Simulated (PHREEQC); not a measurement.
PHREEQC input (ion-association model, phreeqc.dat):

```
SOLUTION 1
  temp 20
  units mol/kgw
  pH 7 charge
  S(6) 0.087
  Na 0.174
END
SELECTED_OUTPUT 1
  -reset false
  -pH true
  -pe true
  -ionic_strength true
  -water true
  -totals Na S Si S(-2) S(6)
  -molalities H+ Na+ H4SiO4 SO4-2 OH- O2 HSO4- S-2 HS- H2S
    NaOH NaSO4- H3SiO4- H2SiO4-2
  -equilibrium_phases SiO2(a)
PRINT
  -reset false
USE solution 1
REACTION_TEMPERATURE 1
  5 11 17 23 29 35 41 47 53 59 65 71 77 83 89 95
EQUILIBRIUM_PHASES 1
  SiO2(a) 0 0.5
  O2(g) -0.68 10
END
```

Selected output (columns that matter, 16 of 16 rows; T (°C) added in front):

```
T (°C)	pH	mu	Na	S	Si	m_H+	m_Na+	m_H4SiO4	m_SO4-2	m_OH-	m_NaSO4-	SiO2(a)
5	6.7001	0.23189	0.17401	0.087004	0.001217	2.5044e-07	0.15945	0.0012164	0.072441	1.3254e-08	0.014563	0.49878
11	6.6273	0.23111	0.17401	0.087004	0.0013832	2.9655e-07	0.15906	0.0013824	0.072051	1.9373e-08	0.014953	0.49862
17	6.5615	0.23037	0.17401	0.087005	0.0015638	3.4558e-07	0.15869	0.0015628	0.071684	2.7854e-08	0.01532	0.49844
23	6.5023	0.22969	0.17401	0.087006	0.0017592	3.9677e-07	0.15835	0.001758	0.07134	3.944e-08	0.015665	0.49824
29	6.4492	0.22904	0.17401	0.087006	0.0019698	4.4925e-07	0.15803	0.0019684	0.071018	5.5066e-08	0.015987	0.49803
35	6.4017	0.22845	0.17401	0.087007	0.0021959	5.0211e-07	0.15773	0.0021942	0.070719	7.5886e-08	0.016286	0.4978
41	6.3597	0.2279	0.17402	0.087008	0.0024378	5.5438e-07	0.15745	0.0024358	0.070443	1.0332e-07	0.016563	0.49756
47	6.3226	0.22739	0.17402	0.087008	0.0026958	6.0512e-07	0.1572	0.0026934	0.070189	1.391e-07	0.016817	0.4973
53	6.2903	0.22693	0.17402	0.087009	0.0029702	6.5345e-07	0.15697	0.0029672	0.069958	1.8532e-07	0.017049	0.49703
59	6.2624	0.22651	0.17402	0.08701	0.0032609	6.9855e-07	0.15676	0.0032575	0.069749	2.4448e-07	0.017258	0.49674
65	6.2387	0.22614	0.17402	0.087011	0.0035683	7.3972e-07	0.15658	0.0035642	0.069562	3.1955e-07	0.017445	0.49643
71	6.2189	0.22581	0.17402	0.087012	0.0038925	7.7639e-07	0.15641	0.0038876	0.069397	4.1403e-07	0.01761	0.49611
77	6.2028	0.22553	0.17403	0.087013	0.0042335	8.0811e-07	0.15627	0.0042277	0.069254	5.32e-07	0.017754	0.49577
83	6.1901	0.22529	0.17403	0.087014	0.0045913	8.3457e-07	0.15615	0.0045846	0.069133	6.7815e-07	0.017875	0.49541
89	6.1807	0.22509	0.17403	0.087016	0.004966	8.5562e-07	0.15606	0.0049581	0.069032	8.579e-07	0.017975	0.49503
95	6.1743	0.22493	0.17403	0.087017	0.0053577	8.7121e-07	0.15598	0.0053484	0.068953	1.0774e-06	0.018054	0.49464
```

Species that the database lacks are ignored. At this temperature some constants are extrapolated from 25 °C, and those without enthalpy data are left unchanged.
